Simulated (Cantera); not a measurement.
What does this Cantera script print?

```python
import numpy as np
import cantera as ct

gas_names = """
    CL CL2 H HCL H2 N NH NH2 NH3 N2 N2H2 N2H4 Ti TiCL TiCL2 TiCL3 TiCL4
""".split()
cond_names = """
    NH4CL(a) NH4CL(b) Ti(a) Ti(b) Ti(L) TiCL2(s) TiCL3(s) TiCL4(L) TiN(s) TiN(L)
""".split()


def load(file, names, dense=False):
    # The tables refer to 1 bar. Condensed volumes are neglected.
    table = {s.name: s for s in ct.Species.list_from_file(file)}
    out = []
    for n in names:
        d = dict(table[n].input_data)
        d["thermo"] = dict(d["thermo"], **{"reference-pressure": 1e5})
        if dense:
            d["equation-of-state"] = {"model": "constant-volume", "density": "1e6 g/cm^3"}
        out.append(ct.Species.from_dict(d))
    return out


gas = ct.Solution(thermo="ideal-gas", species=load("nasa_gas.yaml", gas_names))
cond = {s.name: ct.Solution(thermo="fixed-stoichiometry", species=[s], name=s.name)
        for s in load("nasa_condensed.yaml", cond_names, dense=True)}
atoms = {
    'TiCl4': {'Ti': 1, 'CL': 4},
    'H2': {'H': 2},
    'N2': {'N': 2},
}
top_T = {'TiCL2(s)': 1300, 'TiCL3(s)': 1000}  # K; cautious upper limits of use, not melting points


def equilibrate(T, P, feed):
    n = {}
    for name, mol in feed.items():
        for a, k in atoms[name].items():
            n[a] = n.get(a, 0.0) + k * mol
    gas.TPX = T, P, n
    mass = sum(n.values()) * gas.mean_molecular_weight
    gas.equilibrate("TP")
    valid = [c for c in cond.values() if c.min_temp <= T <= top_T.get(c.name, c.max_temp)]
    mix = ct.Mixture([(gas, mass / gas.mean_molecular_weight)] + [(c, 0.0) for c in valid])
    mix.T, mix.P = T, P
    mix.equilibrate("TP", solver="vcs", rtol=1e-11, max_steps=5000)
    return mix


results = []
feed = {'TiCl4': 1, 'H2': 200, 'N2': 7.9}  # mol
T = 1825  # K
P = 10000  # Pa
mix = equilibrate(T, P, feed)
results.append((T, P, feed, dict(zip(mix.species_names, mix.species_moles))))
x = sorted(zip(gas.X, gas.species_names), reverse=True)
print(f"T = {T:g} K  P = {P:g} Pa  gas = {mix.phase_moles(0):.4g} mol")
print("   x: " + "  ".join(f"{s} {v:.3e}" for v, s in x if v > 1e-05))
print("   condensed (mol): " + ("  ".join(f"{mix.phase(i).name} {mix.phase_moles(i):.4g}"
      for i in range(1, mix.n_phases) if mix.phase_moles(i) > 1e-12) or "none"))
```

Output:

```
T = 1825 K  P = 10000 Pa  gas = 209.5 mol
   x: H2 9.443e-01  N2 3.532e-02  HCL 1.904e-02  H 1.353e-03  CL 2.082e-05
   condensed (mol): TiN(s) 0.9979
```

These are equilibrium values from Cantera (NASA tables, ideal gas, pure condensed phases), not measurements of a reactor. TiN: taken at fixed stoichiometry.
